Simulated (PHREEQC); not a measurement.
0.042 mol of Quartz (SiO2) reacts with 1 kg of water at 80 °C by the database's rate law, with 11 m² per mol, salt factor 1. Oxygen is held at 0.21 atm. CO2 is held at log p = -3.4 (atm). Nothing may precipitate in this run.

Base run: PHREEQC, ion-association model, phreeqc.dat. Each further column changes one thing. The table gives dissolved Si (mol/kgw).

| time (s) | base | surface area ten times larger | temperature from 80 to 95 °C |
|---|---|---|---|
| 10000 | 2.68e-8 | 2.68e-7 | 9.33e-8 |
| 25100 | 6.72e-8 | 6.72e-7 | 2.34e-7 |
| 39800 | 1.07e-7 | 1.06e-6 | 3.71e-7 |
| 100000 | 2.68e-7 | 2.67e-6 | 9.33e-7 |
| 251000 | 6.72e-7 | 6.68e-6 | 2.34e-6 |
| 398000 | 1.06e-6 | 1.05e-5 | 3.71e-6 |
| 1000000 | 2.67e-6 | 2.61e-5 | 9.27e-6 |
| 2510000 | 6.68e-6 | 6.29e-5 | 2.30e-5 |
| 3980000 | 1.05e-5 | 9.60e-5 | 3.62e-5 |
| 1.00e7 | 2.61e-5 | 0.000208 | 8.75e-5 |

Away from 25 °C the constants follow the database's enthalpies or fits; those with neither stay at their 25 °C values.
